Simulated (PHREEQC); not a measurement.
PHREEQC input (ion-association model, wateq4f.dat):

```
SOLUTION_SPECIES
  PO4-3 + 3H+ = H3PO4  # constants of phreeqc.dat
    -log_k 21.721
    -delta_h -10.1 kJ
SOLUTION 1
  temp 25
  units mol/kgw
  pH 7 charge
  Cl 0.02
END
SELECTED_OUTPUT 1
  -reset false
  -pH true
  -pe true
  -ionic_strength true
  -water true
  -totals C Cl Ni P C(-4) C(4)
  -molalities H+ CO3-2 Cl- Ni+2 PO4-3 HPO4-2 H2PO4- CO2 HCO3- O2
    OH- NiCl+ NiOH+ Ni(OH)2 Ni(OH)3- NiCl2 NiHCO3+ NiCO3 Ni(CO3)2-2 H3PO4
  -equilibrium_phases Ni3(PO4)2 Ni(OH)2 NiCO3
PRINT
  -reset false
USE solution 1
EQUILIBRIUM_PHASES 1
  Ni3(PO4)2 0 0.5
  Ni(OH)2 0 0
  NiCO3 0 0
  O2(g) -0.68 10
  CO2(g) -5 10
END
# ... the last block is repeated for the other 10 points of log pCO2 (atm)
```

Selected output (columns that matter, 10 of 11 rows; log pCO2 (atm) added in front):

```
log pCO2 (atm)	pH	mu	C	Cl	Ni	P	m_H+	m_Cl-	m_Ni+2	m_H2PO4-	m_CO2	m_OH-	m_NiHCO3+	Ni3(PO4)2
-5	4.614	0.044321	3.5219e-07	0.02	0.01499	0.0099932	2.8326e-05	0.019631	0.014637	0.0099198	3.37e-07	5.0186e-10	7.1379e-09	0.495
-4.5	4.614	0.044321	1.1137e-06	0.02	0.01499	0.0099933	2.8326e-05	0.019631	0.014637	0.0099198	1.0657e-06	5.0186e-10	2.2572e-08	0.495
-4	4.614	0.044321	3.5219e-06	0.02	0.01499	0.0099933	2.8326e-05	0.019631	0.014637	0.0099198	3.37e-06	5.0186e-10	7.1378e-08	0.495
-3.5	4.614	0.044321	1.1137e-05	0.02	0.01499	0.0099935	2.8326e-05	0.019631	0.014637	0.00992	1.0657e-05	5.0185e-10	2.2572e-07	0.495
-3	4.614	0.044323	3.5219e-05	0.02	0.014991	0.009994	2.8327e-05	0.019631	0.014638	0.0099205	3.37e-05	5.0184e-10	7.1376e-07	0.495
-2	4.6138	0.04434	0.00035218	0.02	0.015002	0.010001	2.8341e-05	0.019631	0.014641	0.0099276	0.000337	5.0163e-10	7.1356e-06	0.495
-1.5	4.6133	0.044382	0.0011136	0.02	0.015027	0.010018	2.8372e-05	0.019631	0.01465	0.0099445	0.0010657	5.0112e-10	2.2549e-05	0.49499
-1	4.6119	0.044513	0.0035211	0.02	0.015108	0.010072	2.8472e-05	0.019631	0.014677	0.0099977	0.0033698	4.9954e-10	7.1154e-05	0.49496
-0.5	4.6073	0.044922	0.01113	0.02	0.015359	0.010239	2.8782e-05	0.01963	0.014763	0.010164	0.010655	4.9467e-10	0.00022352	0.49488
0	4.594	0.046168	0.035147	0.020001	0.016126	0.010751	2.9719e-05	0.019627	0.01502	0.010672	0.033686	4.8054e-10	0.00069312	0.49462
```

H3PO4, which wateq4f.dat lacks, is added to it with the constant of phreeqc.dat. The database has no phosphate complexes of Ni.
